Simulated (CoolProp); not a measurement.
The fluid at 347.3 K and 0.683 MPa expands adiabatically to 0.0532 MPa with isentropic efficiency 1. The same conditions are run with several fluids, on thermodynamics alone (safety and materials aside).

The numbers come from the reference Helmholtz-energy equation of state of each fluid (oxygen: Schmidt 1985; R1123: Akasaka 2020; R13: Platzer 1990; R124: de Vries 1995; CH3F (R41): Lemmon 2006) in CoolProp. The equations of Platzer and Polt are older, rougher fits.

```json
[
 {"fluid": "oxygen", "work (kJ/kg)": "[?]", "final temperature (K)": "167.8", "final density (kg/m³)": "1.22"},
 {"fluid": "R1123", "work (kJ/kg)": "75.3", "final temperature (K)": "252.4", "final density (kg/m³)": "[?]"},
 {"fluid": "R13", "work (kJ/kg)": "[?]", "final temperature (K)": "250.0", "final density (kg/m³)": "[?]"},
 {"fluid": "R124", "work (kJ/kg)": "[?]", "final temperature (K)": "276.3", "final density (kg/m³)": "3.22"},
 {"fluid": "CH3F (R41)", "work (kJ/kg)": "160", "final temperature (K)": "[?]", "final density (kg/m³)": "[?]"}
]
```

Task: What belongs in the gaps?

Result: 
- oxygen, work (kJ/kg): 163
- R1123, final density (kg/m³): 2.10
- R13, work (kJ/kg): 59.1
- R13, final density (kg/m³): 2.70
- R124, work (kJ/kg): 45.7
- CH3F (R41), final temperature (K): 192.9
- CH3F (R41), final density (kg/m³): 1.16

Above 300 K oxygen's equation is extrapolated.
